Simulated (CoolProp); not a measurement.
A single-stage vapour-compression cycle with R1123: evaporating at 252.15 K (dew point), condensing at 283.15 K (bubble point), superheat 2 K, subcooling 2 K, compressor efficiency 0.65, no pressure losses. Each further row changes one setting.

Computed with CoolProp (reference Helmholtz-energy equation of state, Akasaka 2020).

```csv
case,cooling COP,pressure ratio,discharge temperature (K),refrigerating effect (kJ/kg),volumetric capacity (kJ/m³)
as stated,[?],2.59,305.8,153,3720
evaporating temperature 257.15 K,[?],2.19,302.0,[?],4470
condensing temperature 278.15 K,5.47,2.26,[?],160,3910
subcooling 7 K,[?],2.59,305.8,160,3910
superheat 12 K,[?],2.59,316.5,162,3720
compressor efficiency 0.55,[?],2.59,[?],153,3720
```

### Question
What belongs in the gaps?

### Answer

- as stated, cooling COP: 4.44
- evaporating temperature 257.15 K, cooling COP: 5.52
- evaporating temperature 257.15 K, refrigerating effect (kJ/kg): 155
- condensing temperature 278.15 K, discharge temperature (K): 298.1
- subcooling 7 K, cooling COP: 4.66
- superheat 12 K, cooling COP: 4.42
- compressor efficiency 0.55, cooling COP: 3.75
- compressor efficiency 0.55, discharge temperature (K): 311.9
